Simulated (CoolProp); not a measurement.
A single-stage vapour-compression cycle with the fluid: evaporating at 259.15 K (dew point), condensing at 329.15 K (bubble point), superheat 8 K, subcooling 2 K, compressor efficiency 0.6, no pressure losses. The same conditions are run with several fluids, on thermodynamics alone (safety and materials aside).

The numbers come from the reference Helmholtz-energy equation of state of each fluid (R143a: Lemmon and Jacobsen 2000; 1-butene: Lemmon 2005; fluoroethane (R161): Wu 2012; R115: Lemmon 2016; R1336mzz(Z): McLinden 2020; n-pentane: Thol 2019) in CoolProp.

```
fluid                cooling COP  pressure ratio  discharge temperature (K)  refrigerating effect (kJ/kg)  volumetric capacity (kJ/m³)
-------------------  -----------  --------------  -------------------------  ----------------------------  ---------------------------
R143a                       1.26             ___                      368.9                          96.8                          ___
1-butene                    1.65            9.31                      371.8                           255                          493
fluoroethane (R161)         1.57             ___                      400.8                           253                          ___
R115                        1.11            6.84                      343.9                          45.9                          956
R1336mzz(Z)                 1.58            18.0                        ___                           ___                         97.7
n-pentane                   1.66            15.4                      357.9                           251                          102
```

Question: What belongs in the gaps?

Answer: 
- R143a, pressure ratio: 6.74
- R143a, volumetric capacity (kJ/m³): 1600
- fluoroethane (R161), pressure ratio: 7.41
- fluoroethane (R161), volumetric capacity (kJ/m³): 1560
- R1336mzz(Z), discharge temperature (K): 351.9
- R1336mzz(Z), refrigerating effect (kJ/kg): 109
